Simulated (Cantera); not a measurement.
**Equilibrium for silicon etching in halogen gases: Si + HBr**

Charge: 1 mol Si, 3 mol HBr, held at 263 Torr.

These are equilibrium values from Cantera (NASA tables, ideal gas, pure condensed phases), not measurements of a reactor. Candidate condensed phases: Br₂, Si; 19 gas species. The tables' values for SiBr₃ are old estimates; treat these amounts as uncertain. Rates play no part.

```tsv
T (K)	x H₂	x SiBr₄	x HBr	x SiBr₂	x SiHBr₃	x SiBr₃	x SiH₂Br₂	n Si(s)
450	0.663	0.326	2.07e-6	<1e-12	0.0110	1.76e-10	0.000169	0.244
550	0.661	0.323	5.19e-5	5.21e-10	0.0153	3.53e-8	0.000332	0.241
650	0.660	0.321	0.000475	9.07e-8	0.0188	1.36e-6	0.000507	0.239
750	0.657	0.318	0.00238	3.90e-6	0.0215	1.97e-5	0.000676	0.239
850	0.653	0.314	0.00807	6.81e-5	0.0236	0.000150	0.000828	0.240
950	0.643	0.308	0.0209	0.000639	0.0250	0.000731	0.000952	0.245
1050	0.626	0.297	0.0443	0.00383	0.0255	0.00258	0.00104	0.254
1150	0.598	0.273	0.0803	0.0162	0.0246	0.00701	0.00105	0.258
1250	0.555	0.230	0.126	0.0514	0.0217	0.0150	0.000981	0.241
```
x: gas mole fraction; n: condensed amount in mol.

From 450 K to 1250 K the condensed part is Si(s). The main Si-bearing gas is SiBr₄ throughout.
